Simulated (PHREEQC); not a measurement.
Model water analysis in mg/L, 25 °C, pH 6.3, pe 9.3: Na 7.78; K 2.68; Ca 2.54; Mg 1.07; Cl 5.92; S(6) as SO4 1.53; Alkalinity as HCO3 24.7; Li 0.013; Cd 0.802.

Valence states are taken as typed.

Model: ion-association model, wateq4f.dat, run in PHREEQC.

Problem. Give the saturation index SI = log(IAP/K) of Magnesite (MgCO3), Otavite (CdCO3), before anything precipitates. Which could form?

Solution. Magnesite -3.82; Otavite -0.55. All of them are undersaturated. (pH 6.30.)

A positive SI says that a solid can form, not how fast.
